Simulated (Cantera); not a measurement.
A closed system holds: 1 mol SF6, 1.4 mol O2, held at 13300 Pa.

These are equilibrium values from Cantera (NASA tables, ideal gas, pure condensed phases), not measurements of a reactor. Candidate condensed phases: S; 25 gas species. The tables' values for SOF2, SF3 are old estimates; treat these amounts as uncertain. Rates play no part. All values below are at 2298 K.

Base state: F 0.804, SO2 0.128, O2 0.0569, SOF2 0.00347, O 0.00321, SO 0.00230, SF2 0.00114, SO2F2 0.000187 (mole fractions); condensed: gas only.

### Question
What changes in the equilibrium state with this change: O2 from 1.4 to 0.11 mol?

### Answer
```tsv
species	before	after
F	0.804	0.812
SF2	0.00114	0.130
SF	0.000141	0.0159
SO2	0.128	0.0115
O2	0.0569	4.56e-5
SOF2	0.00347	0.0112
S2F2 (SSF2)	1.01e-7	0.00129
FS2F (FSSF)	4.66e-9	5.96e-5
S2	5.73e-8	0.000719
SO3	3.04e-5	7.75e-8
S2O	3.55e-8	1.26e-5
```
The tables' values for SOF2, SF3, S2F2 (SSF2), FS2F (FSSF) are old estimates; treat these amounts as uncertain.

### Question
What changes in the equilibrium state with this change: O2 from 1.4 to 0.42 mol?

### Answer
| species | before | after |
|---|---|---|
| F | 0.804 | 0.828 |
| SF2 | 0.00114 | 0.0701 |
| SO2 | 0.128 | 0.0563 |
| O2 | 0.0569 | 0.000430 |
| SOF2 | 0.00347 | 0.0186 |
| SO | 0.00230 | 0.0116 |
| S2F2 (SSF2) | 1.01e-7 | 0.000359 |
| FS2F (FSSF) | 4.66e-9 | 1.66e-5 |
The tables' values for SOF2, SF3, S2F2 (SSF2), FS2F (FSSF) are old estimates; treat these amounts as uncertain.

### Question
What changes in the equilibrium state with this change: O2 from 1.4 to 0.76 mol?

### Answer
```json
[
 {"species": "F", "before": "0.804", "after": "0.842"},
 {"species": "SO2", "before": "0.128", "after": "0.103"},
 {"species": "SF2", "before": "0.00114", "after": "0.0233"},
 {"species": "O2", "before": "0.0569", "after": "0.00244"},
 {"species": "SOF2", "before": "0.00347", "after": "0.0147"},
 {"species": "S2F2 (SSF2)", "before": "1.01e-7", "after": "3.85e-5"},
 {"species": "S2", "before": "5.73e-8", "after": "2.00e-5"},
 {"species": "SF4", "before": "8.08e-6", "after": "0.000182"},
 {"species": "SF3", "before": "6.64e-5", "after": "0.00143"}
]
```
The tables' values for SOF2, SF3, S2F2 (SSF2) are old estimates; treat these amounts as uncertain.
